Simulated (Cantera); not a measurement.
A Cantera script and what it prints.

```python
import numpy as np
import cantera as ct

gas_names = """
    C CF CF2 CF3 CF4 CH CHF3 CH2 CH2F2 CH3 CH3F CH4 C2 C2F2 C2F4 C2H C2HF C2H2,acetylene C2H2,vinylidene
    C2H3,vinyl C2H4 C2H5 C2H6 C3 C3H3,propargyl C3H4,allene C3H4,propyne C3H4,cyclo- C3H5,allyl
    C3H6,propylene C3H6,cyclo- C3H7,n-propyl C3H7,i-propyl C3H8 C4 C4H2 C4H4,1,3-cyclo- C4H6,butadiene
    C4H6,2-butyne C4H6,cyclo- C4H8,1-butene C4H8,cis2-buten C4H8,tr2-butene C4H8,isobutene C4H8,cyclo-
    C4H9,n-butyl C4H9,i-butyl C4H9,s-butyl C4H9,t-butyl C4H10,isobutane C4H10,n-butane C5 C5H6,1,3cyclo-
    C5H8,cyclo- C5H10,1-pentene C5H10,cyclo- C5H11,pentyl C5H11,t-pentyl C5H12,n-pentane C5H12,i-pentane
    CH3C(CH3)2CH3 C6H2 C6H5,phenyl C6H6 C6H10,cyclo- C6H12,1-hexene C6H12,cyclo- C6H13,n-hexyl
    C7H7,benzyl C7H8 C7H14,1-heptene C7H15,n-heptyl C7H16,n-heptane C8H8,styrene C8H10,ethylbenz
    C8H16,1-octene C8H17,n-octyl C8H18,isooctane C8H18,n-octane C9H19,n-nonyl C10H8,naphthale
    C10H21,n-decyl C12H9,o-bipheny C12H10,bipheny F F2 H HF H2 H2F2 H3F3 H4F4 H5F5 H6F6 H7F7
""".split()
cond_names = """
    C(gr) C6H6(L) C7H8(L) C8H18(L),n-octa
""".split()


def load(file, names, dense=False):
    # The tables refer to 1 bar. Condensed volumes are neglected.
    table = {s.name: s for s in ct.Species.list_from_file(file)}
    out = []
    for n in names:
        d = dict(table[n].input_data)
        d["thermo"] = dict(d["thermo"], **{"reference-pressure": 1e5})
        if dense:
            d["equation-of-state"] = {"model": "constant-volume", "density": "1e6 g/cm^3"}
        out.append(ct.Species.from_dict(d))
    return out


gas = ct.Solution(thermo="ideal-gas", species=load("nasa_gas.yaml", gas_names))
cond = {s.name: ct.Solution(thermo="fixed-stoichiometry", species=[s], name=s.name)
        for s in load("nasa_condensed.yaml", cond_names, dense=True)}
atoms = {
    'CH2F2': {'C': 1, 'H': 2, 'F': 2},
    'F2': {'F': 2},
}
top_T = {'C(gr)': 4500}  # K; cautious upper limits of use, not melting points


def equilibrate(T, P, feed):
    n = {}
    for name, mol in feed.items():
        for a, k in atoms[name].items():
            n[a] = n.get(a, 0.0) + k * mol
    gas.TPX = T, P, n
    mass = sum(n.values()) * gas.mean_molecular_weight
    gas.equilibrate("TP")
    valid = [c for c in cond.values() if c.min_temp <= T <= top_T.get(c.name, c.max_temp)]
    mix = ct.Mixture([(gas, mass / gas.mean_molecular_weight)] + [(c, 0.0) for c in valid])
    mix.T, mix.P = T, P
    mix.equilibrate("TP", solver="vcs", rtol=1e-11, max_steps=5000)
    return mix


results = []
feed = {'CH2F2': 1, 'F2': 0.013}  # mol
P = 133.322  # Pa
for T in [1900, 1975, 2050, 2125, 2200, 2275, 2350, 2425, 2500, 2575, 2650]:
    mix = equilibrate(T, P, feed)
    results.append((T, P, feed, dict(zip(mix.species_names, mix.species_moles))))

top = {s: max(r[3][s] / sum(r[3][g] for g in gas_names) for r in results) for s in gas_names}
cols = sorted((s for s in top if top[s] > 0.001), key=lambda s: -top[s])[:9]
seen = [c for c in cond_names if any(r[3].get(c, 0) > 1e-12 for r in results)]
print("log10 of partial pressures in bar; condensed amounts in mol")
print(f"{'T/K':>10s}" + "".join(f"{s[:9]:>10s}" for s in cols + seen))
for T, P, feed, n in results:
    ng = sum(n[g] for g in gas_names)
    print(f"{T:10.4g}" + "".join(f"{np.log10(max(n[s] / ng * P / 1e5, 1e-99)):10.3f}" for s in cols)
          + "".join(f"{n.get(c, 0):10.4g}" for c in seen))
```

It prints:

```
log10 of partial pressures in bar; condensed amounts in mol
       T/K        HF         F         H        CF        C3        H2       CF2     C(gr)
      1900    -2.879    -4.995    -7.657    -7.555   -11.685    -9.113    -5.556    0.9952
      1975    -2.880    -4.885    -7.154    -7.272   -10.828    -8.580    -5.709    0.9969
      2050    -2.880    -4.825    -6.644    -7.054   -10.036    -7.999    -5.938    0.9981
      2125    -2.881    -4.785    -6.155    -6.867    -9.301    -7.430    -6.180    0.9988
      2200    -2.882    -4.738    -5.708    -6.684    -8.617    -6.916    -6.389     0.999
      2275    -2.884    -4.666    -5.319    -6.485    -7.980    -6.496    -6.528     0.999
      2350    -2.888    -4.563    -4.994    -6.263    -7.384    -6.180    -6.585    0.9985
      2425    -2.895    -4.435    -4.721    -6.025    -6.827    -5.947    -6.580    0.9973
      2500    -2.905    -4.297    -4.487    -5.783    -6.304    -5.774    -6.538    0.9941
      2575    -2.920    -4.156    -4.282    -5.545    -5.812    -5.643    -6.478    0.9861
      2650    -2.942    -4.019    -4.101    -5.317    -5.349    -5.543    -6.413    0.9655
```

These are equilibrium values from Cantera (NASA tables, ideal gas, pure condensed phases), not measurements of a reactor.
